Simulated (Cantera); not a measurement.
Input (Python, Cantera) and output of one run.

```python
import numpy as np
import cantera as ct

gas_names = """
    N2O NO2
""".split()
cond_names = """
    V2O4(I) V2O4(II) V2O4(L) V(cr) V(L) V2O3(s) V2O3(L) VO(s) VO(L) VN(s)
""".split()


def load(file, names, dense=False):
    # The tables refer to 1 bar. Condensed volumes are neglected.
    table = {s.name: s for s in ct.Species.list_from_file(file)}
    out = []
    for n in names:
        d = dict(table[n].input_data)
        d["thermo"] = dict(d["thermo"], **{"reference-pressure": 1e5})
        if dense:
            d["equation-of-state"] = {"model": "constant-volume", "density": "1e6 g/cm^3"}
        out.append(ct.Species.from_dict(d))
    return out


species = {s.name: s for s in load("nasa_gas.yaml", gas_names) + load("nasa_condensed.yaml", cond_names)}
# Each term lists the table entries of one substance; the one whose range holds T is used.
reactions = {
    '3 V2O4 + 4 N2O(g) = 6 V + 8 NO2(g)':
        [(-3, ['V2O4(I)', 'V2O4(II)', 'V2O4(L)']), (-4, ['N2O']), (6, ['V(cr)', 'V(L)']), (8, ['NO2'])],
    'N2O(g) + V2O3 = 2 V + 2 NO2(g)':
        [(-1, ['N2O']), (-1, ['V2O3(s)', 'V2O3(L)']), (2, ['V(cr)', 'V(L)']), (2, ['NO2'])],
    'NO2(g) + 3 V = 2 VO + VN':
        [(-1, ['NO2']), (-3, ['V(cr)', 'V(L)']), (2, ['VO(s)', 'VO(L)']), (1, ['VN(s)'])],
}


def pick(names, T):
    return next(species[n] for n in names if species[n].thermo.min_temp <= T <= species[n].thermo.max_temp)


results = []
for label, terms in reactions.items():
    print(label)
    print("     T/K   dH/kJ  dS/(J/K)   dG/kJ   log10 K")
    for T in [300, 1000, 1100, 1200, 1300, 1400, 1500, 1600, 1700]:
        used = [(nu, pick(names, T)) for nu, names in terms]
        dH = sum(nu * s.thermo.h(T) for nu, s in used) / 1e6
        dS = sum(nu * s.thermo.s(T) for nu, s in used) / 1e3
        dG = dH - T * dS / 1e3
        logK = -dG * 1e6 / (ct.gas_constant * T * np.log(10))
        results.append((label, T, dH, dS, dG, logK, [s.name for _, s in used]))
        print(f"{T:8g} {dH:8.1f} {dS:8.1f} {dG:8.1f} {logK:8.2f}")
```

It prints:

```
3 V2O4 + 4 N2O(g) = 6 V + 8 NO2(g)
     T/K   dH/kJ  dS/(J/K)   dG/kJ   log10 K
     300   4228.6    904.0   3957.4  -689.03
    1000   4133.2    709.8   3423.4  -178.81
    1100   4123.3    700.4   3352.9  -159.21
    1200   4113.5    691.9   3283.3  -142.91
    1300   4103.8    684.1   3214.5  -129.16
    1400   4094.4    677.1   3146.4  -117.39
    1500   4085.1    670.7   3079.0  -107.22
    1600   4076.0    664.8   3012.3   -98.34
    1700   4067.1    659.4   2946.0   -90.52
N2O(g) + V2O3 = 2 V + 2 NO2(g)
     T/K   dH/kJ  dS/(J/K)   dG/kJ   log10 K
     300   1205.5    219.9   1139.6  -198.41
    1000   1186.7    187.9    998.8   -52.17
    1100   1183.9    185.3    980.1   -46.54
    1200   1181.1    182.8    961.7   -41.86
    1300   1178.3    180.6    943.6   -37.91
    1400   1175.4    178.4    925.6   -34.54
    1500   1172.4    176.3    907.9   -31.62
    1600   1169.4    174.4    890.4   -29.07
    1700   1166.3    172.5    873.0   -26.82
NO2(g) + 3 V = 2 VO + VN
     T/K   dH/kJ  dS/(J/K)   dG/kJ   log10 K
     300  -1114.9   -211.5  -1051.4   183.07
    1000  -1096.2   -180.8   -915.4    47.81
    1100  -1093.0   -177.8   -897.5    42.62
    1200  -1089.7   -174.9   -879.8    38.30
    1300  -1086.3   -172.2   -862.5    34.65
    1400  -1082.9   -169.7   -845.4    31.54
    1500  -1079.4   -167.2   -828.5    28.85
    1600  -1075.9   -165.0   -811.9    26.51
    1700  -1072.3   -162.8   -795.5    24.44
```

Source: NASA polynomial tables (part measured, part estimated), evaluated in Cantera. VN, VO: taken at fixed stoichiometry. Condensed species are held in their standard states even where they would react or evaporate.
